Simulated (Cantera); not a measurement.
# Stirred combustor or abatement burner

A perfectly stirred reactor is fed with C2H4 : O2 : N2 = 1 : 3.53 : 13.3 (molar parts), at 270 Torr; it is adiabatic with a 373 K inlet, and is followed from long to short residence time, starting on the burning branch (τ in s: 0.48, 0.16, 0.051, 0.017, 0.0054, 0.0018, 0.00058, 0.00019, 6.1e-05, 2e-05, 6.5e-06).

Detailed kinetics in Cantera: GRI-Mech 3.0 (53 species, 325 reactions). GRI-Mech 3.0 was tuned for natural gas; its chemistry of ethylene as a main component is partial and can be far from experiment.

| τ (s) | T (K) | x C2H4 | x O2 | x C2H2 | x C2H | x HO2 | x H2O | x H2 |
|---|---|---|---|---|---|---|---|---|
| 0.48 | 2238 | 5.50e-7 | 0.0315 | 4.30e-7 | 4.73e-9 | 1.30e-6 | 0.107 | 0.00175 |
| 0.16 | 2220 | 1.44e-6 | 0.0329 | 9.88e-7 | 1.17e-8 | 1.30e-6 | 0.106 | 0.00211 |
| 0.051 | 2175 | 3.45e-6 | 0.0351 | 1.89e-6 | 2.45e-8 | 1.38e-6 | 0.104 | 0.00300 |
| 0.017 | 2101 | 7.48e-6 | 0.0381 | 3.20e-6 | 4.31e-8 | 1.80e-6 | 0.100 | 0.00441 |
| 0.0054 | 2004 | 1.75e-5 | 0.0413 | 5.88e-6 | 7.40e-8 | 2.78e-6 | 0.0957 | 0.00621 |
| 0.0018 | 1904 | 4.32e-5 | 0.0444 | 1.20e-5 | 1.27e-7 | 4.34e-6 | 0.0913 | 0.00785 |
| 0.00058 | 1806 | 0.000127 | 0.0485 | 3.00e-5 | 2.41e-7 | 7.24e-6 | 0.0876 | 0.00910 |
| 0.00019 | 1704 | 0.000482 | 0.0573 | 9.96e-5 | 5.01e-7 | 1.75e-5 | 0.0856 | 0.0101 |
| 6.1e-5 | 373 | 0.0561 | 0.198 | <1e-12 | <1e-12 | <1e-12 | <1e-12 | <1e-12 |
| 2.0e-5 | 373 | 0.0561 | 0.198 | <1e-12 | <1e-12 | <1e-12 | <1e-12 | <1e-12 |
| 6.5e-6 | 373 | 0.0561 | 0.198 | <1e-12 | <1e-12 | <1e-12 | <1e-12 | <1e-12 |
x: mole fraction; the columns are a selection and need not sum to one.
